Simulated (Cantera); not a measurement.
Cantera run:

```python
import numpy as np
import cantera as ct

gas_names = """
    C CH CH2 CH3 CH4 C2 C2H C2H2,acetylene C2H2,vinylidene C2H3,vinyl C2H4 C2H5 C2H6 C3 C3H3,propargyl
    C3H4,allene C3H4,propyne C3H4,cyclo- C3H5,allyl C3H6,propylene C3H6,cyclo- C3H7,n-propyl
    C3H7,i-propyl C3H8 C4 C4H2 C4H4,1,3-cyclo- C4H6,butadiene C4H6,2-butyne C4H6,cyclo- C4H8,1-butene
    C4H8,cis2-buten C4H8,tr2-butene C4H8,isobutene C4H8,cyclo- C4H9,n-butyl C4H9,i-butyl C4H9,s-butyl
    C4H9,t-butyl C4H10,isobutane C4H10,n-butane C5 C5H6,1,3cyclo- C5H8,cyclo- C5H10,1-pentene
    C5H10,cyclo- C5H11,pentyl C5H11,t-pentyl C5H12,n-pentane C5H12,i-pentane CH3C(CH3)2CH3 C6H2
    C6H5,phenyl C6H6 C6H10,cyclo- C6H12,1-hexene C6H12,cyclo- C6H13,n-hexyl C7H7,benzyl C7H8
    C7H14,1-heptene C7H15,n-heptyl C7H16,n-heptane C8H8,styrene C8H10,ethylbenz C8H16,1-octene
    C8H17,n-octyl C8H18,isooctane C8H18,n-octane C9H19,n-nonyl C10H8,naphthale C10H21,n-decyl
    C12H9,o-bipheny C12H10,bipheny H H2 Si SiC SiC2 SiC4H12 SiH SiH2 SiH3 SiH4 Si2 Si2C Si3
""".split()
cond_names = """
    C(gr) C6H6(L) C7H8(L) C8H18(L),n-octa Si(cr) Si(L) SiC(b)
""".split()


def load(file, names, dense=False):
    # The tables refer to 1 bar. Condensed volumes are neglected.
    table = {s.name: s for s in ct.Species.list_from_file(file)}
    out = []
    for n in names:
        d = dict(table[n].input_data)
        d["thermo"] = dict(d["thermo"], **{"reference-pressure": 1e5})
        if dense:
            d["equation-of-state"] = {"model": "constant-volume", "density": "1e6 g/cm^3"}
        out.append(ct.Species.from_dict(d))
    return out


gas = ct.Solution(thermo="ideal-gas", species=load("nasa_gas.yaml", gas_names))
cond = {s.name: ct.Solution(thermo="fixed-stoichiometry", species=[s], name=s.name)
        for s in load("nasa_condensed.yaml", cond_names, dense=True)}
atoms = {
    'SiH4': {'Si': 1, 'H': 4},
    'C2H2': {'C': 2, 'H': 2},
    'H2': {'H': 2},
}
top_T = {'C(gr)': 4500, 'SiC(b)': 3050}  # K; cautious upper limits of use, not melting points


def equilibrate(T, P, feed):
    n = {}
    for name, mol in feed.items():
        for a, k in atoms[name].items():
            n[a] = n.get(a, 0.0) + k * mol
    gas.TPX = T, P, n
    mass = sum(n.values()) * gas.mean_molecular_weight
    gas.equilibrate("TP")
    valid = [c for c in cond.values() if c.min_temp <= T <= top_T.get(c.name, c.max_temp)]
    mix = ct.Mixture([(gas, mass / gas.mean_molecular_weight)] + [(c, 0.0) for c in valid])
    mix.T, mix.P = T, P
    mix.equilibrate("TP", solver="vcs", rtol=1e-11, max_steps=5000)
    return mix


results = []
P = 1200  # Pa
for T in [1800, 1850, 1900, 1950, 2000, 2050, 2100, 2150, 2200, 2250, 2300, 2350]:
    for m in [0.032, 0.037, 0.043, 0.049, 0.057, 0.066, 0.077, 0.089, 0.1, 0.12, 0.14, 0.16]:
        feed = {'SiH4': 1, 'C2H2': m, 'H2': 9.3}  # mol
        mix = equilibrate(T, P, feed)
        results.append((T, P, feed, dict(zip(mix.species_names, mix.species_moles))))

for T, P, feed, n in results:
    print(f"{T:7g} {feed['C2H2']:10.4g}  " + (" + ".join(c for c in cond_names if n.get(c, 0) > 1e-12) or "gas only"))
```

It prints:

```
   1800      0.032  Si(L) + SiC(b)
   1800      0.037  Si(L) + SiC(b)
   1800      0.043  Si(L) + SiC(b)
   1800      0.049  Si(L) + SiC(b)
   1800      0.057  Si(L) + SiC(b)
   1800      0.066  Si(L) + SiC(b)
   1800      0.077  Si(L) + SiC(b)
   1800      0.089  Si(L) + SiC(b)
   1800        0.1  Si(L) + SiC(b)
   1800       0.12  Si(L) + SiC(b)
   1800       0.14  Si(L) + SiC(b)
   1800       0.16  Si(L) + SiC(b)
   1850      0.032  Si(L) + SiC(b)
   1850      0.037  Si(L) + SiC(b)
   1850      0.043  Si(L) + SiC(b)
   1850      0.049  Si(L) + SiC(b)
   1850      0.057  Si(L) + SiC(b)
   1850      0.066  Si(L) + SiC(b)
   1850      0.077  Si(L) + SiC(b)
   1850      0.089  Si(L) + SiC(b)
   1850        0.1  Si(L) + SiC(b)
   1850       0.12  Si(L) + SiC(b)
   1850       0.14  Si(L) + SiC(b)
   1850       0.16  Si(L) + SiC(b)
   1900      0.032  Si(L) + SiC(b)
   1900      0.037  Si(L) + SiC(b)
   1900      0.043  Si(L) + SiC(b)
   1900      0.049  Si(L) + SiC(b)
   1900      0.057  Si(L) + SiC(b)
   1900      0.066  Si(L) + SiC(b)
   1900      0.077  Si(L) + SiC(b)
   1900      0.089  Si(L) + SiC(b)
   1900        0.1  Si(L) + SiC(b)
   1900       0.12  Si(L) + SiC(b)
   1900       0.14  Si(L) + SiC(b)
   1900       0.16  Si(L) + SiC(b)
   1950      0.032  Si(L) + SiC(b)
   1950      0.037  Si(L) + SiC(b)
   1950      0.043  Si(L) + SiC(b)
   1950      0.049  Si(L) + SiC(b)
   1950      0.057  Si(L) + SiC(b)
   1950      0.066  Si(L) + SiC(b)
   1950      0.077  Si(L) + SiC(b)
   1950      0.089  Si(L) + SiC(b)
   1950        0.1  Si(L) + SiC(b)
   1950       0.12  Si(L) + SiC(b)
   1950       0.14  Si(L) + SiC(b)
   1950       0.16  Si(L) + SiC(b)
   2000      0.032  Si(L) + SiC(b)
   2000      0.037  Si(L) + SiC(b)
   2000      0.043  Si(L) + SiC(b)
   2000      0.049  Si(L) + SiC(b)
   2000      0.057  Si(L) + SiC(b)
   2000      0.066  Si(L) + SiC(b)
   2000      0.077  Si(L) + SiC(b)
   2000      0.089  Si(L) + SiC(b)
   2000        0.1  Si(L) + SiC(b)
   2000       0.12  Si(L) + SiC(b)
   2000       0.14  Si(L) + SiC(b)
   2000       0.16  Si(L) + SiC(b)
   2050      0.032  Si(L) + SiC(b)
   2050      0.037  Si(L) + SiC(b)
   2050      0.043  Si(L) + SiC(b)
   2050      0.049  Si(L) + SiC(b)
   2050      0.057  Si(L) + SiC(b)
   2050      0.066  Si(L) + SiC(b)
   2050      0.077  Si(L) + SiC(b)
   2050      0.089  Si(L) + SiC(b)
   2050        0.1  Si(L) + SiC(b)
   2050       0.12  Si(L) + SiC(b)
   2050       0.14  Si(L) + SiC(b)
   2050       0.16  Si(L) + SiC(b)
   2100      0.032  Si(L) + SiC(b)
   2100      0.037  Si(L) + SiC(b)
   2100      0.043  Si(L) + SiC(b)
   2100      0.049  Si(L) + SiC(b)
   2100      0.057  Si(L) + SiC(b)
   2100      0.066  Si(L) + SiC(b)
   2100      0.077  Si(L) + SiC(b)
   2100      0.089  Si(L) + SiC(b)
   2100        0.1  Si(L) + SiC(b)
   2100       0.12  Si(L) + SiC(b)
   2100       0.14  Si(L) + SiC(b)
   2100       0.16  Si(L) + SiC(b)
   2150      0.032  Si(L) + SiC(b)
   2150      0.037  Si(L) + SiC(b)
   2150      0.043  Si(L) + SiC(b)
   2150      0.049  Si(L) + SiC(b)
   2150      0.057  Si(L) + SiC(b)
   2150      0.066  Si(L) + SiC(b)
   2150      0.077  Si(L) + SiC(b)
   2150      0.089  Si(L) + SiC(b)
   2150        0.1  Si(L) + SiC(b)
   2150       0.12  Si(L) + SiC(b)
   2150       0.14  Si(L) + SiC(b)
   2150       0.16  Si(L) + SiC(b)
   2200      0.032  Si(L) + SiC(b)
   2200      0.037  Si(L) + SiC(b)
   2200      0.043  Si(L) + SiC(b)
   2200      0.049  Si(L) + SiC(b)
   2200      0.057  Si(L) + SiC(b)
   2200      0.066  Si(L) + SiC(b)
   2200      0.077  Si(L) + SiC(b)
   2200      0.089  Si(L) + SiC(b)
   2200        0.1  Si(L) + SiC(b)
   2200       0.12  Si(L) + SiC(b)
   2200       0.14  Si(L) + SiC(b)
   2200       0.16  Si(L) + SiC(b)
   2250      0.032  Si(L) + SiC(b)
   2250      0.037  Si(L) + SiC(b)
   2250      0.043  Si(L) + SiC(b)
   2250      0.049  Si(L) + SiC(b)
   2250      0.057  Si(L) + SiC(b)
   2250      0.066  Si(L) + SiC(b)
   2250      0.077  Si(L) + SiC(b)
   2250      0.089  Si(L) + SiC(b)
   2250        0.1  Si(L) + SiC(b)
   2250       0.12  Si(L) + SiC(b)
   2250       0.14  Si(L) + SiC(b)
   2250       0.16  SiC(b)
   2300      0.032  gas only
   2300      0.037  gas only
   2300      0.043  SiC(b)
   2300      0.049  SiC(b)
   2300      0.057  SiC(b)
   2300      0.066  SiC(b)
   2300      0.077  SiC(b)
   2300      0.089  SiC(b)
   2300        0.1  SiC(b)
   2300       0.12  SiC(b)
   2300       0.14  SiC(b)
   2300       0.16  SiC(b)
   2350      0.032  gas only
   2350      0.037  gas only
   2350      0.043  gas only
   2350      0.049  gas only
   2350      0.057  SiC(b)
   2350      0.066  SiC(b)
   2350      0.077  SiC(b)
   2350      0.089  SiC(b)
   2350        0.1  SiC(b)
   2350       0.12  SiC(b)
   2350       0.14  SiC(b)
   2350       0.16  SiC(b)
```

These are equilibrium values from Cantera (NASA tables, ideal gas, pure condensed phases), not measurements of a reactor. Mutual solubility and eutectic melting of coexisting phases are not modelled.
